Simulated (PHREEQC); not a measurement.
**Brackish or sea water: speciation**

Model water analysis in mg/L, 19 °C, pH 5.98, pe 10.3:

| constituent | mg/L |
|---|---|
| Na | 2220 |
| K | 0.331 |
| Ca | 426 |
| Mg | 76.5 |
| Cl | 4490 |
| S(6) as SO4 | 95.8 |
| Alkalinity as HCO3 | 0.0259 |
| Si as SiO2 | 0.815 |
| O(0) (dissolved oxygen) | 8.32 |
| N(5) as NO3 | 1.04 |
| Ba | 2.75 |
| B | 8.95 |

Valence states are taken as typed.

Model: ion-association model, phreeqc.dat, run in PHREEQC.

No solid was allowed to form.

Problem. Predict the specific conductance, charge-balance error.

Solution. specific conductance 11300 µS/cm; charge-balance error -1.8 %.

Problem. In which forms is S present?

Solution. SO4-2 69 %, CaSO4 14 %, NaSO4- 11 %, MgSO4 5.3 % of the S.

Examples of supersaturated solids here: Barite. Others may be too.
